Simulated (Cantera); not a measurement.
Feed: 1 mol SF6, 2.7 mol H2O, 0.74 mol N2, at 28.0 Pa.

Equilibrium computed with Cantera from the NASA thermochemical tables; the gas is ideal and each condensed phase is pure. Candidate condensed phases: H2O, H2SO4, S; 62 gas species. The tables' values for SOF2 are old estimates; treat these amounts as uncertain. The numbers say what is thermodynamically allowed, not how fast it happens. All values below are at 1473 K.

Base state: HF 0.669, SO2 0.123, N2 0.0915, F 0.0723, O2 0.0435, SO2F2 0.000492, SOF2 0.000480, NO 0.000166 (mole fractions); condensed: gas only.

What changes in the equilibrium state with this change: H2O from 2.7 to 4 mol?


| species | before | after |
|---|---|---|
| HF | 0.669 | 0.649 |
| SO2 | 0.123 | 0.108 |
| H2O | <1e-9 | 0.108 |
| F | 0.0723 | 1.83e-6 |
| O2 | 0.0435 | 0.0539 |
| N2 | 0.0915 | 0.0800 |
| SO2F2 | 0.000492 | <1e-9 |
| SOF2 | 0.000480 | <1e-9 |
| OH | 8.25e-9 | 0.000352 |
| H2 | <1e-9 | 3.64e-5 |
